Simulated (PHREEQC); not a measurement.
PHREEQC input (ion-association model, phreeqc.dat):

```
SOLUTION 1
  temp 25
  units mol/kgw
  pH 7 charge
  S(-2) 0.022
  N(-3) 0.022
  Cl 0.0389
  Na 0.0009
  Li 0.038
END
```

Output (species under 1e-10 mol/kgw left out):

```
Initial solution 1.

-----------------------------Solution composition------------------------------

	Elements           Molality       Moles

	Cl                3.890e-02   3.890e-02
	Li                3.800e-02   3.800e-02
	N(-3)             2.200e-02   2.200e-02
	Na                9.000e-04   9.000e-04
	S(-2)             2.200e-02   2.200e-02

----------------------------Description of solution----------------------------

                                       pH  =   8.096      Charge balance
                                       pe  =   4.000
    Specific Conductance (µS/cm,  25°C)  = 6363
                        Density (g/cm³)  =   0.99828
                               Volume (L)  =   1.00451
                        Activity of water  =   0.998
                 Ionic strength (mol/kgw)  =   5.975e-02
                       Mass of water (kg)  =   1.000e+00
                 Total alkalinity (eq/kg)  =   2.200e-02
                       Temperature (°C)  =  25.00
                  Electrical balance (eq)  =  -6.526e-13
 Percent error, 100*(Cat-|An|)/(Cat+|An|)  =  -0.00
                               Iterations  =   5
                                  Total H  = 1.111224e+02
                                  Total O  = 5.550622e+01

----------------------------Distribution of species----------------------------

                                               Log       Log       Log    mole V
   Species          Molality    Activity  Molality  Activity     Gamma  cm³/mol

   OH-             1.576e-06   1.259e-06    -5.803    -5.900    -0.097     -3.84
   H+              9.475e-09   8.021e-09    -8.023    -8.096    -0.072      0.00
   H2O             5.551e+01   9.979e-01     1.744    -0.001     0.000     18.07
Cl            3.890e-02
   Cl-             3.890e-02   3.122e-02    -1.410    -1.506    -0.096     18.27
Li            3.800e-02
   Li+             3.800e-02   3.131e-02    -1.420    -1.504    -0.084     -1.21
N(-3)         2.200e-02
   NH4+            2.085e-02   1.642e-02    -1.681    -1.785    -0.104     18.13
   NH3             1.150e-03   1.166e-03    -2.939    -2.933     0.006     24.42
Na            9.000e-04
   Na+             9.000e-04   7.332e-04    -3.046    -3.135    -0.089     -1.18
S(-2)         2.200e-02
   HS-             2.085e-02   1.666e-02    -1.681    -1.778    -0.097     20.80
   H2S             1.153e-03   1.168e-03    -2.938    -2.932     0.006     37.16
   S-2             5.693e-07   2.509e-07    -6.245    -6.601    -0.356     (0)

------------------------------Saturation indices-------------------------------

  Phase               SI** log IAP   log K(298 K,   1 atm)

  H2(g)           -24.24    -27.34   -3.10  H2
  H2O(g)           -1.50     -0.00    1.50  H2O
  H2S(g)           -1.88     -9.87   -7.99  H2S
  Halite           -6.21     -4.64    1.57  NaCl
  NH3(g)           -4.73     -2.93    1.80  NH3
  O2(g)           -34.81    -37.70   -2.89  O2
  Sulfur           16.38     21.26    4.88  S

**For a gas, SI = log10(fugacity). Fugacity = pressure * phi / 1 atm.
  For ideal gases, phi = 1.
```

No solid was allowed to form. Complexes and solids missing from the database can't appear. Rows of some solids may be left out of the saturation table. The pe isn't typed and stays at its default of 4, so the indices of metals, sulfur and redox gases mean little.
